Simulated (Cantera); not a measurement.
Charge: 1 mol CH4, 1.5 mol CO2, 19 mol N2, equilibrated at 0.510 bar.

Equilibrium computed with Cantera from the NASA thermochemical tables; the gas is ideal and each condensed phase is pure. Candidate condensed phases: C, C6H6, C7H8, C8H18, H2O; 169 gas species. Ions and electrons are included (thermal ionisation). The numbers say what is thermodynamically allowed, not how fast it happens.

x: gas mole fraction; nothing condenses.

```tsv
T (°C)	x N2	x H	x CO	x H2	x N	x O	x H2O
2727	0.785	0.0478	0.100	0.0468	1.73e-5	0.00218	0.0102
3227	0.749	?	0.0980	?	?	?	?
3727	0.733	0.145	0.0965	?	?	?	?
4227	0.722	0.151	0.0957	0.000974	0.0107	0.0178	1.93e-6
4727	0.696	0.150	0.0928	0.000278	0.0387	0.0194	1.53e-7
```

### Question
Some entries are withheld; supply them.

### Answer

- 3727, x H2: 0.00423
- 3727, x N: 0.00213
- 3727, x O: 0.0163
- 3727, x H2O: 4.21e-5
- 3227, x H: 0.114
- 3227, x H2: 0.0191
- 3227, x N: 0.000268
- 3227, x O: 0.0113
- 3227, x H2O: 0.00117
